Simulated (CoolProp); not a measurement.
A single-stage vapour-compression cycle with isopentane: evaporating at 327.15 K (dew point), condensing at 367.15 K (bubble point), superheat 2 K, subcooling 8 K, compressor efficiency 0.85, no pressure losses. Each further row changes one setting.

Model: reference Helmholtz-energy equation of state, Lemmon 2006, in CoolProp. It is a short technical equation, of lower accuracy than the large ones.

```
case                              cooling COP  pressure ratio  discharge temperature (K)  refrigerating effect (kJ/kg)  volumetric capacity (kJ/m³)
--------------------------------  -----------  --------------  -------------------------  ----------------------------  ---------------------------
as stated                                6.00            2.74                      367.2                           244                         1610
evaporating temperature 332.15 K         7.15            2.38                      367.2                           252                         1900
condensing temperature 362.15 K          7.08            2.45                      362.2                           257                         1700
subcooling 13 K                          6.32            2.74                      367.2                           257                         1700
superheat 12 K                           6.13            2.74                      368.5                           263                         1670
compressor efficiency 0.75               5.29            2.74                      367.2                           244                         1610
```

The compression ends wet for: as stated; evaporating temperature 332.15 K; condensing temperature 362.15 K; subcooling 13 K; compressor efficiency 0.75.
